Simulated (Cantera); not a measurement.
A closed system holds: 1 mol TiC, 0.44 mol N₂, at 2323.15 K and 61.0 Pa.

These are equilibrium values from Cantera (NASA tables, ideal gas, pure condensed phases), not measurements of a reactor. Candidate condensed phases: C, Ti, TiC, TiN; 13 gas species. TiC: taken at fixed stoichiometry. Equilibrium is a limit: real reactors are often held back by kinetics, nucleation or transport.

Base state: N₂ 0.999, Ti 0.000504, CN 0.000458, C 1.06e-5 (mole fractions); condensed: TiC(s).

**Question.** What changes in the equilibrium state with this change: 0.018 mol O₂ added?

**Answer.** 
| species | before | after |
|---|---|---|
| N₂ | 0.999 | 0.865 |
| CO | 0 | 0.0707 |
| Ti | 0.000504 | 0.0643 |
| TiO | 0 | 0.000291 |
| CN | 0.000458 | 3.34e-6 |
| TiC(s), mol | 1.000 | 0.964 |
| TiN(s), mol | 0 | 0.00309 |
Mutual solubility and eutectic melting of coexisting phases are not modelled. TiN, TiC: taken at fixed stoichiometry. Condensed phases not in the tables: solid solutions among these carbides, nitrides and lower oxides. Further candidate phases: TiO, TiO₂, Ti₂O₃, Ti₃O₅, Ti₄O₇.
